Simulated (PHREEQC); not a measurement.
PHREEQC input (ion-association model, phreeqc.dat):

```
SOLUTION 1
  temp 25
  units mol/kgw
  pH 7 charge
  F 0.040282
  N(-3) 0.020094
  Si 4.7e-05
  P 0.067
  C(4) 1 CO2(g) -3.4
END
```

Output:

```
Initial solution 1.

-----------------------------Solution composition------------------------------

	Elements           Molality       Moles

	C(4)              1.345e-05   1.345e-05  Equilibrium with CO2(g)
	F                 4.028e-02   4.028e-02
	N(-3)             2.009e-02   2.009e-02
	P                 6.700e-02   6.700e-02
	Si                4.700e-05   4.700e-05

----------------------------Description of solution----------------------------

                                       pH  =   1.977      Charge balance
                                       pe  =   4.000
    Specific Conductance (µS/cm,  25°C)  = 6052
                        Density (g/cm³)  =   1.00115
                               Volume (L)  =   1.00656
                        Activity of water  =   0.998
                 Ionic strength (mol/kgw)  =   3.225e-02
                       Mass of water (kg)  =   1.000e+00
                 Total alkalinity (eq/kg)  =  -8.719e-02
                       Total CO2 (mol/kg)  =   1.345e-05
                       Temperature (°C)  =  25.00
                  Electrical balance (eq)  =  -9.005e-13
 Percent error, 100*(Cat-|An|)/(Cat+|An|)  =  -0.00
                               Iterations  =  20
                                  Total H  = 1.113138e+02
                                  Total O  = 5.577424e+01

----------------------------Distribution of species----------------------------

                                               Log       Log       Log    mole V
   Species          Molality    Activity  Molality  Activity     Gamma  cm³/mol

   H+              1.211e-02   1.055e-02    -1.917    -1.977    -0.060      0.00
   OH-             1.140e-12   9.571e-13   -11.943   -12.019    -0.076     -3.93
   H2O             5.551e+01   9.976e-01     1.744    -0.001     0.000     18.07
C(4)          1.345e-05
   CO2             1.345e-05   1.355e-05    -4.871    -4.868     0.003     34.43
   HCO3-           6.686e-10   5.698e-10    -9.175    -9.244    -0.069     24.90
   (CO2)2          3.343e-12   3.368e-12   -11.476   -11.473     0.003     68.87
   CO3-2           4.802e-18   2.533e-18   -17.319   -17.596    -0.278     -4.70
F             4.028e-02
   HF              3.646e-02   3.673e-02    -1.438    -1.435     0.003     12.50
   F-              2.765e-03   2.322e-03    -2.558    -2.634    -0.076     -1.18
   HF2-            3.869e-04   3.272e-04    -3.412    -3.485    -0.073     22.20
   SiF6-2          4.700e-05   2.450e-05    -4.328    -4.611    -0.283     43.13
H(0)          1.564e-15
   H2              7.821e-16   7.879e-16   -15.107   -15.104     0.003     28.61
N(-3)         2.009e-02
   NH4+            2.009e-02   1.672e-02    -1.697    -1.777    -0.080     18.08
   NH3             8.965e-10   9.032e-10    -9.047    -9.044     0.003     24.42
O(0)          0.000e+00
   O2              0.000e+00   0.000e+00   -62.178   -62.175     0.003     30.40
P             6.700e-02
   H3PO4           3.804e-02   3.833e-02    -1.420    -1.416     0.003     47.41
   H2PO4-          2.896e-02   2.468e-02    -1.538    -1.608    -0.069     33.38
   HPO4-2          2.786e-07   1.452e-07    -6.555    -6.838    -0.283      7.27
   PO4-3           2.882e-17   6.205e-18   -16.540   -17.207    -0.667    -22.02
Si            4.700e-05
   SiF6-2          4.700e-05   2.450e-05    -4.328    -4.611    -0.283     43.13
   H4SiO4          8.205e-12   8.266e-12   -11.086   -11.083     0.003     52.08
   H3SiO4-         1.370e-19   1.155e-19   -18.863   -18.937    -0.074     28.11
   H2SiO4-2        1.412e-30   7.449e-31   -29.850   -30.128    -0.278     (0)

------------------------------Saturation indices-------------------------------

  Phase               SI** log IAP   log K(298 K,   1 atm)

  Chalcedony       -7.53    -11.08   -3.55  SiO2
  CO2(g)           -3.40     -4.87   -1.47  CO2	 Pressure   0.0 atm, phi 1.000
  H2(g)           -12.00    -15.10   -3.10  H2
  H2O(g)           -1.50     -0.00    1.50  H2O
  NH3(g)          -10.84     -9.04    1.80  NH3
  O2(g)           -59.28    -62.18   -2.89  O2
  Quartz           -7.10    -11.08   -3.98  SiO2
  SiO2(a)          -8.37    -11.08   -2.71  SiO2

**For a gas, SI = log10(fugacity). Fugacity = pressure * phi / 1 atm.
  For ideal gases, phi = 1.
```

This is a speciation only: nothing precipitates in the calculation. Complexes and solids missing from the database can't appear. SiF6-2 is the database's only silicon fluoride. Rows of some solids may be left out of the saturation table. The pe isn't typed and stays at its default of 4, so the indices of metals, sulfur and redox gases mean little.
